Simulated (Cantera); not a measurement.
Feed: 1 mol Cu₂O, 3.5 mol CH₄, 1.2 mol N₂, 0.73 mol CO, held at 877 °C and 8.40 mbar.

Equilibrium computed with Cantera from the NASA thermochemical tables; the gas is ideal and each condensed phase is pure. Candidate condensed phases: C, C₆H₆, C₇H₈, C₈H₁₈, Cu, CuO, Cu(OH)₂, Cu₂O, H₂O; 139 gas species. The numbers say what is thermodynamically allowed, not how fast it happens.

Base state: H₂ 0.705, CO 0.174, N₂ 0.121, CH₄ 9.77e-5, H₂O 4.84e-5, HCN 1.22e-5, CO₂ 1.01e-5 (mole fractions); condensed: C(graphite) + Cu(s).

Task: What changes in the equilibrium state with this change: Cu₂O replaced by Fe₂O₃?

Result: 
```tsv
species	before	after
H₂	0.705	0.587
CO	0.174	0.313
N₂	0.121	0.101
CO₂	1.01e-5	3.24e-5
H₂O	4.84e-5	7.22e-5
C(graphite), mol	2.50	0.500
Cu(s), mol	2.00	0
Fe(α), mol	0	2.00
```
Condensed phases not in the tables: cementite and carbon dissolved in iron. Further candidate phases: Fe, Fe(CO)₅, FeO, Fe(OH)₂, Fe(OH)₃, Fe₂O₃, Fe₃O₄.

Task: What changes in the equilibrium state with this change: temperature from 877 °C to 1552 °C?

Result: 
```
species            before     after
----------------  -------  --------
H₂                  0.705     0.640
CO                  0.174     0.159
N₂                  0.121     0.109
Cu                3.44e-7    0.0857
Cu₂                 <1e-9  0.000183
H                 6.83e-7   0.00384
C(graphite), mol     2.50      2.48
Cu(s), mol           2.00         0
Cu(l), mol              0      1.06
```
